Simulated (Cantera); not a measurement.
Cantera with NASA thermochemical tables; ideal gases at 1 bar, condensed phases pure. Values are per mole of reaction as written; species without (g) are pure solids or liquids, kept so even where they would boil at 1 bar.

2 NH4Cl + Sr → SrCl2 + 8 H(g) + 2 N(g), with ΔH° = 2489.7 kJ and ΔS° = 1094.7 J/K at 300 K.

Task: How far is the shortcut ΔG° ≈ ΔH°(300 K) − T·ΔS°(300 K) from the full temperature-dependent value at 598, 623, 648, 673, 698, 723, 748, 773 K?

Result: 
| T (K) | shortcut (kJ) | full (kJ) | difference (kJ) | difference in log10 K |
|---|---|---|---|---|
| 598 | 1835.1 | 1829.9 | 5.2 | -0.45 |
| 623 | 1807.7 | 1801.8 | 5.9 | -0.50 |
| 648 | 1780.4 | 1773.7 | 6.7 | -0.54 |
| 673 | 1753.0 | 1745.5 | 7.5 | -0.58 |
| 698 | 1725.6 | 1717.2 | 8.4 | -0.63 |
| 723 | 1698.2 | 1688.9 | 9.3 | -0.67 |
| 748 | 1670.9 | 1660.6 | 10.3 | -0.72 |
| 773 | 1643.5 | 1632.3 | 11.3 | -0.76 |
The shortcut ignores the heat-capacity change of the reaction.
